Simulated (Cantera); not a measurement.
Input (Python, Cantera) and output of one run.

```python
import numpy as np
import cantera as ct

gas_names = """
    O2 CL2
""".split()
cond_names = """
    Ca(a) CaCL2(s) CaO(s)
""".split()


def load(file, names, dense=False):
    # The tables refer to 1 bar. Condensed volumes are neglected.
    table = {s.name: s for s in ct.Species.list_from_file(file)}
    out = []
    for n in names:
        d = dict(table[n].input_data)
        d["thermo"] = dict(d["thermo"], **{"reference-pressure": 1e5})
        if dense:
            d["equation-of-state"] = {"model": "constant-volume", "density": "1e6 g/cm^3"}
        out.append(ct.Species.from_dict(d))
    return out


species = {s.name: s for s in load("nasa_gas.yaml", gas_names) + load("nasa_condensed.yaml", cond_names)}
T = 650
g = {n: (s.thermo.h(T) - T * s.thermo.s(T)) / (ct.gas_constant * T * np.log(10)) for n, s in species.items()}
valid = cond_names  # the entries whose range holds T


def stable(la, lb):
    # potentials (over RT ln 10) of the two non-metals from log10 p(O2) and log10 p(CL2) in bar
    mu = {}
    mu["O"] = (g["O2"] + la) / 2
    mu["Cl"] = (g["CL2"] + lb) / 2
    cost = {}
    for n in valid:
        c = species[n].composition
        cost[n] = (g[n] - sum(c.get(e, 0) * m for e, m in mu.items())) / c["Ca"]
    return min(cost, key=cost.get)


results = []
for lb in [0, -3.5, -7, -10.5, -14, -17.5, -21, -24.5, -28, -31.5, -35, -38.5, -42]:
    row = [stable(la, lb) for la in [-63, -59.8, -56.6, -53.4, -50.2, -47, -43.8, -40.6, -37.4, -34.2, -31, -27.8, -24.6, -21.4, -18.2, -15, -11.8, -8.6, -5.4, -2.2, 1]]
    results.append(row)
    print(f"{lb:6.1f}  " + " ".join(f"{valid.index(n):x}" for n in row))
print("key: " + ", ".join(f"{i:x} {n}" for i, n in enumerate(valid)))
```

Output:

```
   0.0  1 1 1 1 1 1 1 1 1 1 1 1 1 1 1 1 1 1 1 1 1
  -3.5  1 1 1 1 1 1 1 1 1 1 1 1 1 1 1 1 1 1 1 1 1
  -7.0  1 1 1 1 1 1 1 1 1 1 1 1 1 1 1 1 1 1 1 1 1
 -10.5  1 1 1 1 1 1 1 1 1 1 1 1 1 1 1 1 1 1 1 1 2
 -14.0  1 1 1 1 1 1 1 1 1 1 1 1 1 1 1 1 1 1 2 2 2
 -17.5  1 1 1 1 1 1 1 1 1 1 1 1 1 1 1 1 2 2 2 2 2
 -21.0  1 1 1 1 1 1 1 1 1 1 1 1 1 2 2 2 2 2 2 2 2
 -24.5  1 1 1 1 1 1 1 1 1 1 1 2 2 2 2 2 2 2 2 2 2
 -28.0  1 1 1 1 1 1 1 1 1 2 2 2 2 2 2 2 2 2 2 2 2
 -31.5  1 1 1 1 1 1 1 2 2 2 2 2 2 2 2 2 2 2 2 2 2
 -35.0  1 1 1 1 1 2 2 2 2 2 2 2 2 2 2 2 2 2 2 2 2
 -38.5  1 1 1 2 2 2 2 2 2 2 2 2 2 2 2 2 2 2 2 2 2
 -42.0  2 2 2 2 2 2 2 2 2 2 2 2 2 2 2 2 2 2 2 2 2
key: 0 Ca(a), 1 CaCL2(s), 2 CaO(s)
```

Source: NASA polynomial tables (part measured, part estimated), evaluated in Cantera. Not in the tables: oxide halides.
